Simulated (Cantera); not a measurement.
A Cantera script and what it prints.

```python
import numpy as np
import cantera as ct

gas_names = """
    C CCL CCL2 CCL3 CCL4 CH CHCL CHCL3 CH2 CH2CL2 CH3 CH3CL CH4 C2 C2CL2 C2CL4 C2CL6 C2H C2HCL
    C2H2,acetylene C2H2,vinylidene C2H3,vinyl C2H4 C2H5 C2H6 C3 C3H3,propargyl C3H4,allene C3H4,propyne
    C3H4,cyclo- C3H5,allyl C3H6,propylene C3H6,cyclo- C3H7,n-propyl C3H7,i-propyl C3H8 C4 C4H2
    C4H4,1,3-cyclo- C4H6,butadiene C4H6,2-butyne C4H6,cyclo- C4H8,1-butene C4H8,cis2-buten
    C4H8,tr2-butene C4H8,isobutene C4H8,cyclo- C4H9,n-butyl C4H9,i-butyl C4H9,s-butyl C4H9,t-butyl
    C4H10,isobutane C4H10,n-butane C5 C5H6,1,3cyclo- C5H8,cyclo- C5H10,1-pentene C5H10,cyclo-
    C5H11,pentyl C5H11,t-pentyl C5H12,n-pentane C5H12,i-pentane CH3C(CH3)2CH3 C6H2 C6H5,phenyl C6H6
    C6H10,cyclo- C6H12,1-hexene C6H12,cyclo- C6H13,n-hexyl C7H7,benzyl C7H8 C7H14,1-heptene
    C7H15,n-heptyl C7H16,n-heptane C8H8,styrene C8H10,ethylbenz C8H16,1-octene C8H17,n-octyl
    C8H18,isooctane C8H18,n-octane C9H19,n-nonyl C10H8,naphthale C10H21,n-decyl C12H9,o-bipheny
    C12H10,bipheny CL CL2 H HCL H2 Si SiC SiC2 SiC4H12 SiCL SiCL2 SiCL3 SiCL4 SiH SiHCL3 SiH2 SiH2CL2
    SiH3 SiH3CL SiH4 Si2 Si2C Si3
""".split()
cond_names = """
    C(gr) C6H6(L) C7H8(L) C8H18(L),n-octa Si(cr) Si(L) SiC(b)
""".split()


def load(file, names, dense=False):
    # The tables refer to 1 bar. Condensed volumes are neglected.
    table = {s.name: s for s in ct.Species.list_from_file(file)}
    out = []
    for n in names:
        d = dict(table[n].input_data)
        d["thermo"] = dict(d["thermo"], **{"reference-pressure": 1e5})
        if dense:
            d["equation-of-state"] = {"model": "constant-volume", "density": "1e6 g/cm^3"}
        out.append(ct.Species.from_dict(d))
    return out


gas = ct.Solution(thermo="ideal-gas", species=load("nasa_gas.yaml", gas_names))
cond = {s.name: ct.Solution(thermo="fixed-stoichiometry", species=[s], name=s.name)
        for s in load("nasa_condensed.yaml", cond_names, dense=True)}
atoms = {
    'CCl4': {'C': 1, 'CL': 4},
    'Si': {'Si': 1},
    'CH4': {'C': 1, 'H': 4},
}
top_T = {'C(gr)': 4500, 'SiC(b)': 3050}  # K; cautious upper limits of use, not melting points


def equilibrate(T, P, feed):
    n = {}
    for name, mol in feed.items():
        for a, k in atoms[name].items():
            n[a] = n.get(a, 0.0) + k * mol
    gas.TPX = T, P, n
    mass = sum(n.values()) * gas.mean_molecular_weight
    gas.equilibrate("TP")
    valid = [c for c in cond.values() if c.min_temp <= T <= top_T.get(c.name, c.max_temp)]
    mix = ct.Mixture([(gas, mass / gas.mean_molecular_weight)] + [(c, 0.0) for c in valid])
    mix.T, mix.P = T, P
    mix.equilibrate("TP", solver="vcs", rtol=1e-11, max_steps=5000)
    return mix


results = []
feed = {'CCl4': 1, 'Si': 0.057, 'CH4': 0.75}  # mol
P = 2.2  # Pa
for T in [1200, 1300, 1400, 1500, 1600, 1700, 1800, 1900, 2000, 2100, 2200, 2300, 2400, 2500]:
    mix = equilibrate(T, P, feed)
    results.append((T, P, feed, dict(zip(mix.species_names, mix.species_moles))))

top = {s: max(r[3][s] / sum(r[3][g] for g in gas_names) for r in results) for s in gas_names}
cols = sorted((s for s in top if top[s] > 1e-06), key=lambda s: -top[s])[:5]
seen = [c for c in cond_names if any(r[3].get(c, 0) > 1e-12 for r in results)]
print("log10 of partial pressures in bar; condensed amounts in mol")
print(f"{'T/K':>10s}" + "".join(f"{s[:9]:>10s}" for s in cols + seen))
for T, P, feed, n in results:
    ng = sum(n[g] for g in gas_names)
    print(f"{T:10.4g}" + "".join(f"{np.log10(max(n[s] / ng * P / 1e5, 1e-99)):10.3f}" for s in cols)
          + "".join(f"{n.get(c, 0):10.4g}" for c in seen))
```

It prints:

```
log10 of partial pressures in bar; condensed amounts in mol
       T/K       HCL        CL         H        H2       CL2     C(gr)
      1200    -4.753    -5.460   -12.765   -12.119    -6.269      1.75
      1300    -4.761    -5.374   -11.374   -10.835    -6.935      1.75
      1400    -4.763    -5.356   -10.118    -9.610    -7.619      1.75
      1500    -4.768    -5.336    -9.035    -8.561    -8.204      1.75
      1600    -4.777    -5.307    -8.101    -7.672    -8.697      1.75
      1700    -4.788    -5.284    -7.277    -6.890    -9.135      1.75
      1800    -4.824    -5.224    -6.608    -6.325    -9.447      1.75
      1900    -4.904    -5.131    -6.096    -5.991    -9.649      1.75
      2000    -5.039    -5.038    -5.707    -5.836    -9.811     1.748
      2100    -5.243    -4.967    -5.422    -5.830    -9.987     1.744
      2200    -5.522    -4.929    -5.229    -5.960   -10.199     1.736
      2300    -5.863    -4.913    -5.120    -6.212   -10.431     1.716
      2400    -6.237    -4.910    -5.071    -6.544   -10.666     1.619
      2500    -6.629    -4.920    -5.060    -6.920   -10.908     1.148
```

Cantera equilibrium calculation (NASA polynomials, part measured and part estimated; ideal gas, pure solids and liquids). The tables' values for SiCl3, SiCl are old estimates; treat these amounts as uncertain.
